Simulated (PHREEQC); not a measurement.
Part of a PHREEQC output (ion-association model, wateq4f.dat) (species under 1e-09 mol/kgw left out):

```
Initial solution 1.

-----------------------------Solution composition------------------------------

	Elements           Molality       Moles

	F                 3.640e-02   3.640e-02
	N(-3)             1.680e-02   1.680e-02
	P                 3.900e-04   3.900e-04
	Si                1.400e-03   1.400e-03

----------------------------Description of solution----------------------------

                                       pH  =   3.167      Charge balance
                                       pe  =   4.000
                        Activity of water  =   0.999
                 Ionic strength (mol/kgw)  =   1.896e-02
                       Mass of water (kg)  =   1.000e+00
                 Total alkalinity (eq/kg)  =  -1.999e-02
                       Temperature (°C)  =  25.00
                  Electrical balance (eq)  =  -1.218e-11
 Percent error, 100*(Cat-|An|)/(Cat+|An|)  =  -0.00
                               Iterations  =   8
                                  Total H  = 1.110948e+02
                                  Total O  = 5.550778e+01

----------------------------Distribution of species----------------------------

                                               Log       Log       Log    mole V
   Species          Molality    Activity  Molality  Activity     Gamma  cm³/mol

   H+              7.642e-04   6.812e-04    -3.117    -3.167    -0.050      0.00
   H2O             5.551e+01   9.992e-01     1.744    -0.000     0.000     18.07
F             3.640e-02
   F-              1.376e-02   1.197e-02    -1.861    -1.922    -0.061     (0)
   HF              1.217e-02   1.223e-02    -1.915    -1.913     0.002     (0)
   SiF6-2          1.400e-03   8.261e-04    -2.854    -3.083    -0.229     (0)
   HF2-            6.455e-04   5.614e-04    -3.190    -3.251    -0.061     (0)
   H2F2            3.879e-04   3.896e-04    -3.411    -3.409     0.002     (0)
N(-3)         1.680e-02
   NH4+            1.680e-02   1.467e-02    -1.775    -1.834    -0.059     (0)
   NH3             1.227e-08   1.227e-08    -7.911    -7.911     0.000     (0)
P             3.900e-04
   H2PO4-          3.585e-04   3.148e-04    -3.445    -3.502    -0.056     (0)
   H3PO4           3.144e-05   3.158e-05    -4.503    -4.501     0.002     (0)
   HPO4-2          4.863e-08   2.869e-08    -7.313    -7.542    -0.229     (0)
Si            1.400e-03
   SiF6-2          1.400e-03   8.261e-04    -2.854    -3.083    -0.229     (0)

------------------------------Saturation indices-------------------------------

  Phase               SI** log IAP   log K(298 K,   1 atm)

  Chalcedony       -5.51     -9.06   -3.55  SiO2
  Cristobalite     -5.48     -9.06   -3.59  SiO2
  H2(g)           -14.33    -17.48   -3.15  H2
  H2O(g)           -1.51     -0.00    1.51  H2O
  NH3(g)           -9.68     -7.91    1.77  NH3
  O2(g)           -54.52    -57.41   -2.89  O2
  Quartz           -5.08     -9.06   -3.98  SiO2
  Silicagel        -6.05     -9.06   -3.02  SiO2
  SiO2(a)          -6.35     -9.06   -2.71  SiO2

**For a gas, SI = log10(fugacity). Fugacity = pressure * phi / 1 atm.
  For ideal gases, phi = 1.
```

Q: What share of the P does its main species hold, and what mean charge does dissolved P carry?

A: H2PO4- holds 92 % of the P; over all its species the charge per P is -0.92.

This is a speciation only: nothing precipitates in the calculation. H3PO4, which wateq4f.dat lacks, is added to it with the constant of phreeqc.dat. SiF6-2 is the database's only silicon fluoride. Rows of some solids may be left out of the saturation table. The pe isn't typed and stays at its default of 4, so the indices of metals, sulfur and redox gases mean little.
